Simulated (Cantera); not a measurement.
Input: 1 mol HMDSO, 0.21 mol NO.

Equilibrium computed with Cantera from the NASA thermochemical tables; the gas is ideal and each condensed phase is pure. Candidate condensed phases: C, C6H6, C7H8, C8H18, H2O, Si, SiC, SiO2, Si2N2O, Si3N4; 151 gas species. The feed counts by its element totals alone. Mutual solubility and eutectic melting of coexisting phases are not modelled. The tables hold silica as quartz up to 1696 K and as liquid above; real silica turns to tridymite and cristobalite and melts near 1996 K. Equilibrium is a limit: real reactors are often held back by kinetics, nucleation or transport.

Stable condensed phases, one row left out:

```
T in K \ P in Pa
              5     13     36     98    260    710   1900   5100  14000  37000 100000
   1175       A      A      B      B      B      B      B      B      B      B      B
   1150       A      A      B      B      B      B      B      B      B      B      B
   1125       A      B      B      B      B      B      B      B      B      B      B
   1075       B      B      B      B      B      B      B      B      B      B      B
   1050       B      B      B      B      B      B      B      B      B      B      B
   1025       B      B      B      B      B      B      B      B      B      B      B
   1000       B      B      B      B      B      B      B      B      B      B      B
    975       B      B      B      B      B      B      B      B      B      B      B
    950       B      B      B      B      B      B      B      B      B      B      B
```

A: C + SiC + Si2N2O; B: C + SiC + SiO2 + Si2N2O.

**Question.** Give the row for 1100 K.

**Answer.** 5: C + SiC + SiO2 + Si2N2O; 13: C + SiC + SiO2 + Si2N2O; 36: C + SiC + SiO2 + Si2N2O; 98: C + SiC + SiO2 + Si2N2O; 260: C + SiC + SiO2 + Si2N2O; 710: C + SiC + SiO2 + Si2N2O; 1900: C + SiC + SiO2 + Si2N2O; 5100: C + SiC + SiO2 + Si2N2O; 14000: C + SiC + SiO2 + Si2N2O; 37000: C + SiC + SiO2 + Si2N2O; 100000: C + SiC + SiO2 + Si2N2O.
